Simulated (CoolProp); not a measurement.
A single-stage vapour-compression cycle with acetone: evaporating at 314.15 K (dew point), condensing at 371.15 K (bubble point), superheat 2 K, subcooling 0 K, compressor efficiency 0.75, no pressure losses. Each further row changes one setting.

Values from CoolProp's reference Helmholtz-energy equation of state, Lemmon 2006. It is a short technical equation, of lower accuracy than the large ones.

| case | cooling COP | pressure ratio | discharge temperature (K) | refrigerating effect (kJ/kg) | volumetric capacity (kJ/m³) |
|---|---|---|---|---|---|
| as stated | 3.47 | 6.01 | 399.8 | 391 | 527 |
| evaporating temperature 319.15 K | 3.93 | 4.99 | 396.5 | 396 | 637 |
| condensing temperature 366.15 K | 3.88 | 5.27 | 393.5 | 403 | 543 |
| subcooling 5 K | 3.58 | 6.01 | 399.8 | 403 | 543 |
| superheat 12 K | 3.48 | 6.01 | 410.5 | 405 | 527 |
| compressor efficiency 0.65 | 3.01 | 6.01 | 409.6 | 391 | 527 |
